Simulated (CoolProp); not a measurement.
A simple Rankine cycle with R1234yf: condensing at 299.15 K, boiler at 2.41 MPa, turbine inlet 355.9 K, turbine efficiency 0.75, pump efficiency 0.6, no recuperator. Each further row changes one setting.

Computed with CoolProp (reference Helmholtz-energy equation of state, Lemmon 2022).

```csv
case,thermal efficiency (%),net work (kJ/kg),heat in (kJ/kg),turbine exit temperature (K),volume ratio over the turbine
as stated,8.0,13.8,171,311.2,4.21
turbine inlet 375.9 K,8.3,16.6,200,336.9,3.83
condensing temperature 291.15 K,9.3,16.9,182,305.3,5.35
boiler pressure 1.69 MPa,6.4,12.0,188,329.5,2.58
turbine efficiency 0.65,6.8,11.6,171,313.3,4.26
```
